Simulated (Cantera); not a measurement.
Cantera with NASA thermochemical tables; ideal gases at 1 bar, condensed phases pure. Values are per mole of reaction as written; species without (g) are pure solids or liquids, kept so even where they would boil at 1 bar. TiC: taken at fixed stoichiometry.

Task: Between 300 and 873 K, where is each reaction favourable under standard conditions?
- 7 Cl₂(g) + 2 TiC ⇌ 2 CCl₄(g) + 2 TiCl₃
- 6 TiCl₃ + TiC ⇌ 7 TiCl₂ + CCl₄(g)
- Ti + CCl₄(g) ⇌ TiCl₄(g) + C

Result: 
- 7 Cl₂(g) + 2 TiC ⇌ 2 CCl₄(g) + 2 TiCl₃: ΔG° is -1054 kJ at 300 K and -666 kJ at 873 K; it stays negative (K > 1). ΔH° is -1236 kJ and ΔS° -653 J/K at 873 K.
- 6 TiCl₃ + TiC ⇌ 7 TiCl₂ + CCl₄(g): ΔG° is 793 kJ at 300 K and 768 kJ at 873 K; it stays positive (K < 1). ΔH° is 802 kJ and ΔS° 39 J/K at 873 K.
- Ti + CCl₄(g) ⇌ TiCl₄(g) + C: ΔG° is -673 kJ at 300 K and -683 kJ at 873 K; it stays negative (K > 1). ΔH° is -671 kJ and ΔS° 13 J/K at 873 K.
